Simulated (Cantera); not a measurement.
## Reactions in the system Fe-N-O-S

Source: NASA polynomial tables (part measured, part estimated), evaluated in Cantera. Values are per mole of reaction as written; species without (g) are pure solids or liquids, kept so even where they would boil at 1 bar.

Fe2(SO4)3 = O2(g) + SO2(g) + 2 FeSO4

```csv
T (K),ΔH° (kJ),ΔS° (J/K),ΔG° (kJ),log10 K
373,428.7,388.5,283.8,-39.74
473,428.6,388.3,245.0,-27.05
573,428.2,387.5,206.2,-18.79
673,427.5,386.4,167.5,-13.00
773,426.7,385.3,128.9,-8.71
873,425.9,384.3,90.4,-5.41
```

FeS2 + 4 NO2(g) = 2 N2O(g) + 2 SO3(g) + Fe

| T (K) | ΔH° (kJ) | ΔS° (J/K) | ΔG° (kJ) | log10 K |
|---|---|---|---|---|
| 373 | -593.9 | -33.9 | -581.3 | 81.40 |
| 473 | -594.0 | -34.2 | -577.9 | 63.81 |
| 573 | -593.8 | -33.8 | -574.5 | 52.37 |
| 673 | -593.4 | -33.2 | -571.1 | 44.33 |
| 773 | -592.9 | -32.4 | -567.8 | 38.37 |
| 873 | -592.0 | -31.4 | -564.6 | 33.78 |
